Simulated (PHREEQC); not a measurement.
Predominance of Ag at 40 °C: total Ag 1e-05 mol/kgw, S(6) 0.0011, in an inert sodium salt; pH is set by adding NaOH or an inert acid, and the ionic strength runs from 0.013 to 0.46 mol/kgw over the map. No CO2 enters from the air. The second axis is pe, inside the stability field of water, with full redox equilibrium. Only these solids could form: Ag2O, Ag2SO4, Acanthite, AgMetal.  Each point names the form that holds most of the Ag.

The numbers come from PHREEQC with the ion-association model, wateq4f.dat.

Q: Which form predominates at each of these points? (1) pH 11, pe -1 (Eh -0.06 V); (2) pH 2, pe 11 (Eh 0.68 V); (3) pH 4, pe 9.5 (Eh 0.59 V); (4) pH 5, pe -2.5 (Eh -0.16 V); (5) pH 12, pe 5 (Eh 0.31 V); (6) pH 7, pe -5.5 (Eh -0.34 V).

A: (1) AgMetal (solid); (2) Ag+; (3) Ag+; (4) Acanthite (solid); (5) AgMetal (solid); (6) Acanthite (solid).

Phases and species missing from the database can't appear, and slow reactions may keep a real system off this map. At this temperature some constants are extrapolated from 25 °C, and those without enthalpy data are left unchanged.
